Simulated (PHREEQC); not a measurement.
PHREEQC input (Pitzer model, pitzer.dat):

```
SOLUTION 1
  temp 75
  units mol/kgw
  pH 7 charge
  S(6) 0.58
  Na 0.48
  K 0.68
  Cl 0.28
  Mg 0.14
END
```

Output (species under 1e-08 mol/kgw left out):

```
Initial solution 1.

-----------------------------Solution composition------------------------------

	Elements           Molality       Moles

	Cl                2.800e-01   2.800e-01
	K                 6.800e-01   6.800e-01
	Mg                1.400e-01   1.400e-01
	Na                4.800e-01   4.800e-01
	S(6)              5.800e-01   5.800e-01

----------------------------Description of solution----------------------------

                                       pH  =   6.589      Charge balance
                                       pe  =   4.000
    Specific Conductance (µS/cm,  75°C)  = 169788
                        Density (g/cm³)  =   1.05499
                               Volume (L)  =   1.04898
                        Activity of water  =   0.973
                 Ionic strength (mol/kgw)  =   2.160e+00
                       Mass of water (kg)  =   1.000e+00
                 Total alkalinity (eq/kg)  =   3.009e-14
                       Temperature (°C)  =  75.00
                  Electrical balance (eq)  =   1.292e-10
 Percent error, 100*(Cat-|An|)/(Cat+|An|)  =   0.00
                               Iterations  =  10
                         Gamma iterations  =   4
                      Osmotic coefficient  =   0.70662
                         Density of water  =   0.97484
                                  Total H  = 1.110124e+02
                                  Total O  = 5.782622e+01

----------------------------Distribution of species----------------------------

                                                    MacInnes  MacInnes
                                MacInnes       Log       Log       Log    mole V
   Species          Molality    Activity  Molality  Activity     Gamma  cm³/mol

   OH-             1.607e-06   7.752e-07    -5.794    -6.111    -0.317      0.12
   H+              5.715e-07   2.576e-07    -6.243    -6.589    -0.346      0.00
   H2O             5.551e+01   9.729e-01     1.744    -0.012     0.000     18.48
Cl            2.800e-01
   Cl-             2.800e-01   1.604e-01    -0.553    -0.795    -0.242     19.42
K             6.800e-01
   K+              6.800e-01   3.167e-01    -0.167    -0.499    -0.332     11.19
Mg            1.400e-01
   Mg+2            1.400e-01   7.700e-03    -0.854    -2.114    -1.260    -20.98
   MgOH+           5.201e-06   1.896e-06    -5.284    -5.722    -0.438     (0)
Na            4.800e-01
   Na+             4.800e-01   2.423e-01    -0.319    -0.616    -0.297      1.21
S(6)          5.800e-01
   SO4-2           5.800e-01   2.724e-02    -0.237    -1.565    -1.328     21.51
   HSO4-           6.237e-06   2.977e-06    -5.205    -5.526    -0.321     43.16

------------------------------Saturation indices-------------------------------

  Phase               SI** log IAP   log K(348 K,   1 atm)

  Arcanite         -1.06     -2.56   -1.50  K2SO4
  Bischofite       -7.75     -3.77    3.98  MgCl2:6H2O
  Brucite          -3.97    -14.33  -10.37  Mg(OH)2
  Carnallite       -9.43     -5.07    4.36  KMgCl3:6H2O
  Epsomite         -2.17     -3.76   -1.59  MgSO4:7H2O
  Glaserite        -2.07     -5.24   -3.17  NaK3(SO4)2
  H2O(g)           -0.43     -0.01    0.42  H2O
  Halite           -3.02     -1.41    1.61  NaCl
  Hexahydrite      -2.04     -3.75   -1.71  MgSO4:6H2O
  Kainite          -4.82     -5.01   -0.19  KMgClSO4:3H2O
  Kieserite        -2.31     -3.69   -1.38  MgSO4:H2O
  Leonhardite      -2.84     -3.73   -0.89  MgSO4:4H2O
  Leonite          -2.31     -6.29   -3.98  K2Mg(SO4)2:4H2O
  MgCl2_2H2O      -14.72     -3.73   10.99  MgCl2:2H2O
  MgCl2_4H2O       -9.72     -3.75    5.97  MgCl2:4H2O
  Mirabilite       -3.06     -2.92    0.14  Na2SO4:10H2O
  Misenite        -43.68    -54.48  -10.81  K8H6(SO4)7
  Pentahydrite     -2.45     -3.74   -1.28  MgSO4:5H2O
  Schoenite        -1.99     -6.31   -4.33  K2Mg(SO4)2:6H2O
  Sylvite          -2.55     -1.29    1.25  KCl
  Thenardite       -2.24     -2.80   -0.56  Na2SO4

**For a gas, SI = log10(fugacity). Fugacity = pressure * phi / 1 atm.
  For ideal gases, phi = 1.
```

Precipitation was switched off in this run. Away from 25 °C the constants follow the database's enthalpies or fits; those with neither stay at their 25 °C values. Rows of some solids may be left out of the saturation table. The pe isn't typed and stays at its default of 4, so the indices of metals, sulfur and redox gases mean little. Solids whose constants lack an enthalpy keep their 25 °C log K in the table.
